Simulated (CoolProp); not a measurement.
The fluid at 385.18 K and 0.398 MPa is throttled through a valve to 0.141 MPa with no heat exchange. The same conditions are run with several fluids, on thermodynamics alone (safety and materials aside).

Values from CoolProp's reference Helmholtz-energy equation of state of each fluid (R113: Marx 1992; n-perfluorobutane: Gao 2022; CH2F2 (R32): Tillner-Roth 1997; R1234ze(Z): Akasaka 2019; methane: Setzmann 1991).

```
fluid              temperature change (K)  final density (kg/m³)
-----------------  ----------------------  ---------------------
R113                                    ?                   8.63
n-perfluorobutane                       ?                   10.8
CH2F2 (R32)                             ?                      ?
R1234ze(Z)                           -4.2                   5.19
methane                              -0.6                  0.708
```

Q: What belongs in the gaps?

A: 
- R113, temperature change (K): -4.7
- n-perfluorobutane, temperature change (K): -1.9
- CH2F2 (R32), temperature change (K): -2.9
- CH2F2 (R32), final density (kg/m³): 2.32
